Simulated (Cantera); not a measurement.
An isothermal, constant-pressure homogeneous reactor starts with 1.95 % C2H4, 0.342 % O2, 97.7 % N2, at 1400 K and 7500 Torr.

Model: GRI-Mech 3.0 (53 species, 325 reactions), integrated in Cantera. GRI-Mech 3.0 was tuned for natural gas; its chemistry of ethylene as a main component is partial and can be far from experiment. GRI-Mech 3.0 stops at C3 and has no aromatics, soot or wall deposition, so with more carbon than oxygen in the feed, carbon stays in small species such as C2H2 where larger ones or solid carbon would form.

One state of this run: x C2H4 = 0.00138; x O2 = <1e-12; x CH2 = 1.47e-11; x HO2 = <1e-12; x CO2 = 8.51e-5; x OH = 1.00e-10. x: mole fraction; the columns are a selection and need not sum to one.

### Question
Which value of t (s) does it belong to?
A. 0.0721
B. 8.66e-5
C. 60.0
D. 0.00250

### Answer
C, 60.0
